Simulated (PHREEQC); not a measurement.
PHREEQC input (ion-association model, phreeqc.dat):

```
SOLUTION 1
  temp 88
  units mol/kgw
  pH 7 charge
  F 0.40214
  N(-3) 0.00032
  Si 0.066
END
```

Output (species under 1e-10 mol/kgw left out):

```
Initial solution 1.

-----------------------------Solution composition------------------------------

	Elements           Molality       Moles

	F                 4.021e-01   4.021e-01
	N(-3)             3.200e-04   3.200e-04
	Si                6.600e-02   6.600e-02

----------------------------Description of solution----------------------------

                                       pH  =   1.041      Charge balance
                                       pe  =   4.000
    Specific Conductance (µS/cm,  88°C)  = 87357
                        Density (g/cm³)  =   0.97303
                               Volume (L)  =   1.03820
                        Activity of water  =   0.996
                 Ionic strength (mol/kgw)  =   1.749e-01
                       Mass of water (kg)  =   1.000e+00
                 Total alkalinity (eq/kg)  =  -4.018e-01
                       Temperature (°C)  =  88.00
                  Electrical balance (eq)  =  -7.685e-13
 Percent error, 100*(Cat-|An|)/(Cat+|An|)  =  -0.00
                               Iterations  =  16
                                  Total H  = 1.112137e+02
                                  Total O  = 5.553730e+01

----------------------------Distribution of species----------------------------

                                               Log       Log       Log    mole V
   Species          Molality    Activity  Molality  Activity     Gamma  cm³/mol

   H+              1.163e-01   9.096e-02    -0.934    -1.041    -0.107      0.00
   H2O             5.551e+01   9.960e-01     1.744    -0.002     0.000     18.64
F             4.021e-01
   SiF6-2          5.823e-02   1.569e-02    -1.235    -1.804    -0.569     44.02
   HF              5.253e-02   5.469e-02    -1.280    -1.262     0.017     14.00
   F-              1.660e-04   1.141e-04    -3.780    -3.943    -0.163     -2.49
   HF2-            3.602e-05   2.603e-05    -4.443    -4.585    -0.141     22.69
N(-3)         3.200e-04
   NH4+            3.200e-04   2.116e-04    -3.495    -3.675    -0.180     18.13
Si            6.600e-02
   SiF6-2          5.823e-02   1.569e-02    -1.235    -1.804    -0.569     44.02
   H4SiO4          7.771e-03   8.091e-03    -2.109    -2.092     0.017     49.14

------------------------------Saturation indices-------------------------------

  Phase               SI** log IAP   log K(361 K,   1 atm)

  Chalcedony        0.86     -2.09   -2.95  SiO2
  H2(g)           -10.34    -13.46   -3.12  H2
  H2O(g)           -0.20     -0.00    0.20  H2O
  NH3(g)          -11.05    -10.30    0.75  NH3
  O2(g)           -45.57    -48.68   -3.11  O2
  Quartz            1.13     -2.09   -3.21  SiO2
  SiO2(a)           0.20     -2.09   -2.28  SiO2

**For a gas, SI = log10(fugacity). Fugacity = pressure * phi / 1 atm.
  For ideal gases, phi = 1.
```

No solid was allowed to form. Examples of supersaturated solids here: SiO2(a), Quartz (slow to form). Others may be too. Away from 25 °C the constants follow the database's enthalpies or fits; those with neither stay at their 25 °C values. SiF6-2 is the database's only silicon fluoride. Rows of some solids may be left out of the saturation table. The pe isn't typed and stays at its default of 4, so the indices of metals, sulfur and redox gases mean little. The printed conductance leaves out ions that have no diffusion coefficient in the database. Solids whose constants lack an enthalpy keep their 25 °C log K in the table.
